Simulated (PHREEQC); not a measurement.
PHREEQC input (ion-association model, phreeqc.dat):

```
SOLUTION 1
  temp 32
  units mol/kgw
  pH 7 charge
  S(6) 0.4065
  Cu(2) 0.405
  Cl 0.53
  K 0.53
END
```

Output:

```
Initial solution 1.

-----------------------------Solution composition------------------------------

	Elements           Molality       Moles

	Cl                5.300e-01   5.300e-01
	Cu(2)             4.050e-01   4.050e-01
	K                 5.300e-01   5.300e-01
	S(6)              4.065e-01   4.065e-01

----------------------------Description of solution----------------------------

                                       pH  =   3.195      Charge balance
                                       pe  =   4.000
    Specific Conductance (µS/cm,  32°C)  = 69764
                        Density (g/cm³)  =   1.08024
                               Volume (L)  =   1.02227
                        Activity of water  =   0.973
                 Ionic strength (mol/kgw)  =   1.274e+00
                       Mass of water (kg)  =   1.000e+00
                 Total alkalinity (eq/kg)  =  -3.000e-03
                       Temperature (°C)  =  32.00
                  Electrical balance (eq)  =  -8.438e-11
 Percent error, 100*(Cat-|An|)/(Cat+|An|)  =  -0.00
                               Iterations  =  13
                                  Total H  = 1.110154e+02
                                  Total O  = 5.713222e+01

----------------------------Distribution of species----------------------------

                                               Log       Log       Log    mole V
   Species          Molality    Activity  Molality  Activity     Gamma  cm³/mol

   H+              8.700e-04   6.390e-04    -3.060    -3.195    -0.134      0.00
   OH-             4.624e-11   2.581e-11   -10.335   -10.588    -0.253     -1.41
   H2O             5.551e+01   9.732e-01     1.744    -0.012     0.000     18.11
Cl            5.300e-01
   Cl-             4.571e-01   2.715e-01    -0.340    -0.566    -0.226     19.24
   CuCl+           6.412e-02   3.739e-02    -1.193    -1.427    -0.234      1.32
   CuCl2           4.377e-03   5.870e-03    -2.359    -2.231     0.127     38.38
   CuCl3-          1.094e-05   6.382e-06    -4.961    -5.195    -0.234     (0)
   CuCl4-2         6.645e-08   1.017e-08    -7.178    -7.993    -0.815     (0)
Cu(2)         4.050e-01
   Cu+2            1.927e-01   3.661e-02    -0.715    -1.436    -0.721    -24.96
   CuSO4           1.438e-01   1.928e-01    -0.842    -0.715     0.127     13.88
   CuCl+           6.412e-02   3.739e-02    -1.193    -1.427    -0.234      1.32
   CuCl2           4.377e-03   5.870e-03    -2.359    -2.231     0.127     38.38
   CuCl3-          1.094e-05   6.382e-06    -4.961    -5.195    -0.234     (0)
   CuOH+           9.563e-07   5.577e-07    -6.019    -6.254    -0.234     (0)
   Cu2(OH)2+2      5.426e-07   2.684e-07    -6.265    -6.571    -0.306     (0)
   CuCl4-2         6.645e-08   1.017e-08    -7.178    -7.993    -0.815     (0)
   Cu(OH)2         1.323e-09   1.775e-09    -8.878    -8.751     0.127     (0)
   Cu(OH)3-        1.942e-19   1.629e-19   -18.712   -18.788    -0.076     (0)
   Cu(OH)4-2       1.001e-28   4.950e-29   -28.000   -28.305    -0.306     (0)
H(0)          4.027e-18
   H2              2.014e-18   2.700e-18   -17.696   -17.569     0.127     28.60
K             5.300e-01
   K+              4.501e-01   2.626e-01    -0.347    -0.581    -0.234     10.16
   KSO4-           7.988e-02   5.114e-02    -1.098    -1.291    -0.194     35.35
O(0)          0.000e+00
   O2              0.000e+00   0.000e+00   -55.186   -55.059     0.127     30.91
S(6)          4.065e-01
   SO4-2           1.807e-01   2.460e-02    -0.743    -1.609    -0.866     19.66
   CuSO4           1.438e-01   1.928e-01    -0.842    -0.715     0.127     13.88
   KSO4-           7.988e-02   5.114e-02    -1.098    -1.291    -0.194     35.35
   HSO4-           2.132e-03   1.788e-03    -2.671    -2.748    -0.076     41.65

------------------------------Saturation indices-------------------------------

  Phase               SI** log IAP   log K(305 K,   1 atm)

  H2(g)           -14.45    -17.57   -3.12  H2
  H2O(g)           -1.34     -0.01    1.33  H2O
  O2(g)           -52.12    -55.06   -2.94  O2
  Sylvite          -2.08     -1.15    0.93  KCl

**For a gas, SI = log10(fugacity). Fugacity = pressure * phi / 1 atm.
  For ideal gases, phi = 1.
```

No solid was allowed to form. Caution: at this ionic strength the ion-association model is outside its range; a Pitzer model would be the better tool where its parameters exist. Complexes and solids missing from the database can't appear. Rows of some solids may be left out of the saturation table. The pe isn't typed and stays at its default of 4, so the indices of metals, sulfur and redox gases mean little. The printed conductance leaves out ions that have no diffusion coefficient in the database. Solids whose constants lack an enthalpy keep their 25 °C log K in the table.
